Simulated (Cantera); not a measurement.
Input (Python, Cantera):

```python
import numpy as np
import cantera as ct

gas = ct.Solution("gri30.yaml")
gas.TPX = 1375, 100000, {'CH4': 1, 'CO2': 6.2}
reactor = ct.IdealGasConstPressureReactor(gas, energy="off", clone=False)
net = ct.ReactorNet([reactor])
net.rtol, net.atol = 1e-08, 1e-18
show = ['CH4', 'CO2', 'CH2O', 'CH2', 'O2', 'H2O2']
times = np.geomspace(2e-06, 40, 10)

steps = ct.SolutionArray(gas, extra=["t"])
rows = []
print(f"{'t/s':>10s}{'T/K':>9s}{'P/Pa':>11s}" + "".join(f"{s:>11s}" for s in show))
for t in times:
    while net.time < t:
        t_next = net.step()
        steps.append(gas.state, t=t_next)
    rows.append([np.interp(t, steps.t, y) for y in (steps.T, steps.P, *steps(*show).X.T)])
    print(f"{t:10.3e}{rows[-1][0]:9.1f}{rows[-1][1]:11.4g}" + "".join(f"{x:11.3e}" for x in rows[-1][2:]))
rate = np.gradient(steps.T, steps.t)
print("integrator steps:", len(steps.t))
if steps.T.max() > steps.T[0] + 200:
    print(f"time of steepest temperature rise: {steps.t[rate.argmax()]:.4e} s")
gas.TPX = 1375, 100000, {'CH4': 1, 'CO2': 6.2}
gas.equilibrate("TP")
print(f"equilibrium (TP): T = {gas.T:.1f} K  " + "  ".join(f"{s} {gas[s].X[0]:.3e}" for s in show))
```

Result:

```
       t/s      T/K       P/Pa        CH4        CO2       CH2O        CH2         O2       H2O2
 2.000e-06   1375.0      1e+05  1.389e-01  8.611e-01  2.130e-16  7.467e-17  2.935e-21  1.529e-21
 1.295e-05   1375.0      1e+05  1.389e-01  8.611e-01  1.875e-14  1.945e-15  2.701e-20  2.020e-20
 8.385e-05   1375.0      1e+05  1.389e-01  8.611e-01  2.210e-12  5.699e-14  3.441e-19  1.370e-19
 5.429e-04   1375.0      1e+05  1.389e-01  8.611e-01  4.387e-10  1.984e-12  5.128e-18  3.222e-19
 3.515e-03   1375.0      1e+05  1.389e-01  8.611e-01  3.282e-08  1.399e-11  3.756e-17  2.862e-19
 2.276e-02   1375.0      1e+05  1.387e-01  8.611e-01  4.024e-07  3.263e-11  2.685e-16  3.910e-19
 1.474e-01   1375.0      1e+05  1.371e-01  8.604e-01  1.504e-06  9.174e-11  4.022e-15  2.998e-18
 9.541e-01   1375.0      1e+05  1.267e-01  8.479e-01  1.439e-06  8.895e-11  1.184e-13  8.317e-17
 6.178e+00   1375.0      1e+05  8.118e-02  7.543e-01  2.843e-06  2.497e-10  6.619e-13  2.018e-15
 4.000e+01   1375.0      1e+05  1.533e-02  5.572e-01  2.672e-06  4.985e-10  3.740e-13  1.674e-14
integrator steps: 1480
equilibrium (TP): T = 1375.0 K  CH4 1.533e-08  CO2 4.134e-01  CH2O 1.105e-08  CH2 3.847e-17  O2 5.079e-13  H2O2 1.022e-14
```

Model: GRI-Mech 3.0 (53 species, 325 reactions), integrated in Cantera.
